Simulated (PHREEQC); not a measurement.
PHREEQC input (ion-association model, phreeqc.dat):

```
SOLUTION 1
  temp 55
  units mol/kgw
  pH 7 charge
  F 0.1738
  N(-3) 0.0019
  C(4) 1 CO2(g) -3.5
END
```

Output (species under 1e-12 mol/kgw left out):

```
Initial solution 1.

-----------------------------Solution composition------------------------------

	Elements           Molality       Moles

	C(4)              5.623e-06   5.623e-06  Equilibrium with CO2(g)
	F                 1.738e-01   1.738e-01
	N(-3)             1.900e-03   1.900e-03

----------------------------Description of solution----------------------------

                                       pH  =   2.033      Charge balance
                                       pe  =   4.000
    Specific Conductance (µS/cm,  55°C)  = 6723
                        Density (g/cm³)  =   0.98696
                               Volume (L)  =   1.01676
                        Activity of water  =   0.997
                 Ionic strength (mol/kgw)  =   1.217e-02
                       Mass of water (kg)  =   1.000e+00
                 Total alkalinity (eq/kg)  =  -1.719e-01
                       Total CO2 (mol/kg)  =   5.623e-06
                       Temperature (°C)  =  55.00
                  Electrical balance (eq)  =  -2.121e-11
 Percent error, 100*(Cat-|An|)/(Cat+|An|)  =  -0.00
                               Iterations  =  16
                                  Total H  = 1.111919e+02
                                  Total O  = 5.550623e+01

----------------------------Distribution of species----------------------------

                                               Log       Log       Log    mole V
   Species          Molality    Activity  Molality  Activity     Gamma  cm³/mol

   H+              1.027e-02   9.263e-03    -1.988    -2.033    -0.045      0.00
   OH-             8.896e-12   7.878e-12   -11.051   -11.104    -0.053     -3.75
   H2O             5.551e+01   9.969e-01     1.744    -0.001     0.000     18.28
C(4)          5.623e-06
   CO2             5.622e-06   5.638e-06    -5.250    -5.249     0.001     35.92
   HCO3-           3.520e-10   3.139e-10    -9.453    -9.503    -0.050     25.88
   (CO2)2          1.341e-12   1.344e-12   -11.873   -11.871     0.001     71.84
F             1.738e-01
   HF              1.567e-01   1.571e-01    -0.805    -0.804     0.001     13.45
   F-              7.218e-03   6.392e-03    -2.142    -2.194    -0.053     -1.54
   HF2-            4.951e-03   4.395e-03    -2.305    -2.357    -0.052     22.72
N(-3)         1.900e-03
   NH4+            1.900e-03   1.676e-03    -2.721    -2.776    -0.055     18.36
   NH3             6.995e-10   7.014e-10    -9.155    -9.154     0.001     24.85

------------------------------Saturation indices-------------------------------

  Phase               SI** log IAP   log K(328 K,   1 atm)

  CO2(g)           -3.50     -5.25   -1.75  CO2	 Pressure   0.0 atm, phi 1.000
  H2(g)           -12.20    -15.33   -3.14  H2
  H2O(g)           -0.81     -0.00    0.81  H2O
  NH3(g)          -10.39     -9.15    1.24  NH3
  O2(g)           -49.87    -52.92   -3.05  O2

**For a gas, SI = log10(fugacity). Fugacity = pressure * phi / 1 atm.
  For ideal gases, phi = 1.
```

No solid was allowed to form. Species that the database lacks are ignored. Away from 25 °C the constants follow the database's enthalpies or fits; those with neither stay at their 25 °C values. Rows of some solids may be left out of the saturation table. The pe isn't typed and stays at its default of 4, so the indices of metals, sulfur and redox gases mean little. The printed conductance leaves out ions that have no diffusion coefficient in the database. Solids whose constants lack an enthalpy keep their 25 °C log K in the table.
